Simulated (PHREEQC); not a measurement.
PHREEQC input (ion-association model, wateq4f.dat):

```
SOLUTION_SPECIES
  PO4-3 + 3H+ = H3PO4  # constants of phreeqc.dat
    -log_k 21.721
    -delta_h -10.1 kJ
SOLUTION 1
  temp 25
  units mmol/kgw
  pH 7 charge
  F 5.063
  Na 0.063
  Si 0.032
  P 0.57
END
```

Output (species under 1e-12 mol/kgw left out):

```
Initial solution 1.

-----------------------------Solution composition------------------------------

	Elements           Molality       Moles

	F                 5.063e-03   5.063e-03
	Na                6.300e-05   6.300e-05
	P                 5.700e-04   5.700e-04
	Si                3.200e-05   3.200e-05

----------------------------Description of solution----------------------------

                                       pH  =   2.756      Charge balance
                                       pe  =   4.000
                        Activity of water  =   1.000
                 Ionic strength (mol/kgw)  =   1.933e-03
                       Mass of water (kg)  =   1.000e+00
                 Total alkalinity (eq/kg)  =  -5.570e-03
                       Temperature (°C)  =  25.00
                  Electrical balance (eq)  =  -1.427e-14
 Percent error, 100*(Cat-|An|)/(Cat+|An|)  =  -0.00
                               Iterations  =  10
                                  Total H  = 1.110190e+02
                                  Total O  = 5.550850e+01

----------------------------Distribution of species----------------------------

                                               Log       Log       Log    mole V
   Species          Molality    Activity  Molality  Activity     Gamma  cm³/mol

   H+              1.838e-03   1.756e-03    -2.736    -2.756    -0.020      0.00
   OH-             5.988e-12   5.701e-12   -11.223   -11.244    -0.021     (0)
   H2O             5.551e+01   9.999e-01     1.744    -0.000     0.000     18.07
F             5.063e-03
   HF              3.414e-03   3.416e-03    -2.467    -2.467     0.000     (0)
   F-              1.362e-03   1.297e-03    -2.866    -2.887    -0.021     (0)
   SiF6-2          3.162e-05   2.608e-05    -4.500    -4.584    -0.084     (0)
   H2F2            3.039e-05   3.041e-05    -4.517    -4.517     0.000     (0)
   HF2-            1.786e-05   1.700e-05    -4.748    -4.770    -0.021     (0)
   NaF             4.475e-08   4.477e-08    -7.349    -7.349     0.000     (0)
Na            6.300e-05
   Na+             6.296e-05   5.998e-05    -4.201    -4.222    -0.021     (0)
   NaF             4.475e-08   4.477e-08    -7.349    -7.349     0.000     (0)
   NaHPO4-         1.891e-12   1.803e-12   -11.723   -11.744    -0.021     (0)
P             5.700e-04
   H2PO4-          4.573e-04   4.359e-04    -3.340    -3.361    -0.021     (0)
   H3PO4           1.127e-04   1.127e-04    -3.948    -3.948     0.000     (0)
   HPO4-2          1.869e-08   1.541e-08    -7.728    -7.812    -0.084     (0)
   NaHPO4-         1.891e-12   1.803e-12   -11.723   -11.744    -0.021     (0)
Si            3.200e-05
   SiF6-2          3.162e-05   2.608e-05    -4.500    -4.584    -0.084     (0)
   H4SiO4          3.802e-07   3.804e-07    -6.420    -6.420     0.000     (0)

------------------------------Saturation indices-------------------------------

  Phase               SI** log IAP   log K(298 K,   1 atm)

  Chalcedony       -2.87     -6.42   -3.55  SiO2
  Cristobalite     -2.83     -6.42   -3.59  SiO2
  H2(g)           -13.51    -16.66   -3.15  H2
  H2O(g)           -1.51     -0.00    1.51  H2O
  O2(g)           -56.17    -59.06   -2.89  O2
  Quartz           -2.44     -6.42   -3.98  SiO2
  Silicagel        -3.40     -6.42   -3.02  SiO2
  SiO2(a)          -3.71     -6.42   -2.71  SiO2

**For a gas, SI = log10(fugacity). Fugacity = pressure * phi / 1 atm.
  For ideal gases, phi = 1.
```

This is a speciation only: nothing precipitates in the calculation. Complexes and solids missing from the database can't appear. H3PO4, which wateq4f.dat lacks, is added to it with the constant of phreeqc.dat. SiF6-2 is the database's only silicon fluoride. Rows of some solids may be left out of the saturation table. The pe isn't typed and stays at its default of 4, so the indices of metals, sulfur and redox gases mean little.
